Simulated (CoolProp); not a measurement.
A simple Rankine cycle with acetone: condensing at 310.15 K, boiler at 3.13 MPa, turbine inlet 496.1 K, turbine efficiency 0.9, pump efficiency 0.6, no recuperator. Each further row changes one setting.

Model: reference Helmholtz-energy equation of state, Lemmon 2006, in CoolProp. It is a short technical equation, of lower accuracy than the large ones.

```json
[
 {"case": "as stated", "thermal efficiency (%)": "24.1", "net work (kJ/kg)": "173", "heat in (kJ/kg)": "718", "turbine exit temperature (K)": "325.6", "volume ratio over the turbine": "62.5"},
 {"case": "turbine inlet 516.1 K", "thermal efficiency (%)": "24.7", "net work (kJ/kg)": "192", "heat in (kJ/kg)": "774", "turbine exit temperature (K)": "351.6", "volume ratio over the turbine": "58.7"},
 {"case": "condensing temperature 302.15 K", "thermal efficiency (%)": "25.3", "net work (kJ/kg)": "186", "heat in (kJ/kg)": "735", "turbine exit temperature (K)": "315.7", "volume ratio over the turbine": "84.2"},
 {"case": "boiler pressure 2.19 MPa", "thermal efficiency (%)": "23.3", "net work (kJ/kg)": "177", "heat in (kJ/kg)": "760", "turbine exit temperature (K)": "351.4", "volume ratio over the turbine": "39.3"},
 {"case": "turbine efficiency 0.8", "thermal efficiency (%)": "21.4", "net work (kJ/kg)": "153", "heat in (kJ/kg)": "718", "turbine exit temperature (K)": "339.2", "volume ratio over the turbine": "65.5"}
]
```
